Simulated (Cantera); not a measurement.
What does this Cantera script print?

```python
import numpy as np
import cantera as ct

gas_names = """
    Br Br2 Si SiBr SiBr2 SiBr3 SiBr4 Si2 Si3
""".split()
cond_names = """
    Br2(cr) Br2(L) Si(cr) Si(L)
""".split()


# ... load() reads the species with a 1 bar reference pressure and builds the phases ...
atoms = {
    'Si': {'Si': 1},
    'Br2': {'Br': 2},
}
top_T = {}  # K; cautious upper limits of use, not melting points


# ... equilibrate(T, P, feed) seeds the gas with the atoms and calls Mixture.equilibrate('TP', solver="vcs", rtol=1e-11, max_steps=5000) ...
results = []
feed = {'Si': 1, 'Br2': 4.2}  # mol
T = 1325  # K
for P in [1, 6.8, 46, 320, 2200, 15000, 100000]:
    mix = equilibrate(T, P, feed)
    results.append((T, P, feed, dict(zip(mix.species_names, mix.species_moles))))
    x = sorted(zip(gas.X, gas.species_names), reverse=True)
    print(f"T = {T:g} K  P = {P:g} Pa  gas = {mix.phase_moles(0):.4g} mol")
    print("   x: " + "  ".join(f"{s} {v:.3e}" for v, s in x if v > 1e-06))
    print("   condensed (mol): " + ("  ".join(f"{mix.phase(i).name} {mix.phase_moles(i):.4g}"
          for i in range(1, mix.n_phases) if mix.phase_moles(i) > 1e-12) or "none"))
```

Output:

```
T = 1325 K  P = 1 Pa  gas = 7.248 mol
   x: Br 8.613e-01  SiBr2 1.253e-01  SiBr4 7.638e-03  SiBr3 5.071e-03  Br2 6.784e-04  SiBr 4.668e-06
   condensed (mol): none
T = 1325 K  P = 6.8 Pa  gas = 5.96 mol
   x: Br 8.279e-01  SiBr4 1.130e-01  SiBr2 4.336e-02  SiBr3 1.147e-02  Br2 4.262e-03
   condensed (mol): none
T = 1325 K  P = 46 Pa  gas = 5.296 mol
   x: Br 7.853e-01  SiBr4 1.842e-01  Br2 2.594e-02  SiBr3 2.916e-03  SiBr2 1.718e-03
   condensed (mol): none
T = 1325 K  P = 320 Pa  gas = 4.788 mol
   x: Br 6.627e-01  SiBr4 2.082e-01  Br2 1.285e-01  SiBr3 5.615e-04  SiBr2 5.635e-05
   condensed (mol): none
T = 1325 K  P = 2200 Pa  gas = 4.029 mol
   x: Br 4.114e-01  Br2 3.404e-01  SiBr4 2.480e-01  SiBr3 1.567e-04  SiBr2 3.685e-06
   condensed (mol): none
T = 1325 K  P = 15000 Pa  gas = 3.546 mol
   x: Br2 5.228e-01  SiBr4 2.819e-01  Br 1.952e-01  SiBr3 5.505e-05
   condensed (mol): none
T = 1325 K  P = 100000 Pa  gas = 3.337 mol
   x: Br2 6.181e-01  SiBr4 2.996e-01  Br 8.222e-02  SiBr3 2.084e-05
   condensed (mol): none
```

Equilibrium computed with Cantera from the NASA thermochemical tables; the gas is ideal and each condensed phase is pure. The tables' values for SiBr3 are old estimates; treat these amounts as uncertain.
